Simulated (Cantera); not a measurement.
**Reactions in the system H-N-O-V**

Source: NASA polynomial tables (part measured, part estimated), evaluated in Cantera. Values are per mole of reaction as written; species without (g) are pure solids or liquids, kept so even where they would boil at 1 bar. VN, VO: taken at fixed stoichiometry.

3 VO₂(g) + VN ⇌ 2 V₂O₃ + N(g)

```json
[
 {"T (K)": "723", "ΔH° (kJ)": "-1020.2", "ΔS° (J/K)": "-422.2", "ΔG° (kJ)": "-715.0", "log10 K": "51.65"},
 {"T (K)": "823", "ΔH° (kJ)": "-1013.1", "ΔS° (J/K)": "-413.0", "ΔG° (kJ)": "-673.2", "log10 K": "42.73"},
 {"T (K)": "923", "ΔH° (kJ)": "-1005.9", "ΔS° (J/K)": "-404.7", "ΔG° (kJ)": "-632.3", "log10 K": "35.79"},
 {"T (K)": "1023", "ΔH° (kJ)": "-998.4", "ΔS° (J/K)": "-397.0", "ΔG° (kJ)": "-592.3", "log10 K": "30.24"},
 {"T (K)": "1123", "ΔH° (kJ)": "-990.5", "ΔS° (J/K)": "-389.7", "ΔG° (kJ)": "-552.9", "log10 K": "25.72"},
 {"T (K)": "1223", "ΔH° (kJ)": "-982.3", "ΔS° (J/K)": "-382.6", "ΔG° (kJ)": "-514.3", "log10 K": "21.97"}
]
```

VO + H₂O(g) ⇌ H₂O₂(g) + V

```json
[
 {"T (K)": "723", "ΔH° (kJ)": "533.1", "ΔS° (J/K)": "26.5", "ΔG° (kJ)": "513.9", "log10 K": "-37.13"},
 {"T (K)": "823", "ΔH° (kJ)": "532.2", "ΔS° (J/K)": "25.4", "ΔG° (kJ)": "511.3", "log10 K": "-32.45"},
 {"T (K)": "923", "ΔH° (kJ)": "531.3", "ΔS° (J/K)": "24.4", "ΔG° (kJ)": "508.8", "log10 K": "-28.80"},
 {"T (K)": "1023", "ΔH° (kJ)": "530.4", "ΔS° (J/K)": "23.4", "ΔG° (kJ)": "506.4", "log10 K": "-25.86"},
 {"T (K)": "1123", "ΔH° (kJ)": "529.4", "ΔS° (J/K)": "22.5", "ΔG° (kJ)": "504.1", "log10 K": "-23.45"},
 {"T (K)": "1223", "ΔH° (kJ)": "528.4", "ΔS° (J/K)": "21.7", "ΔG° (kJ)": "501.9", "log10 K": "-21.44"}
]
```
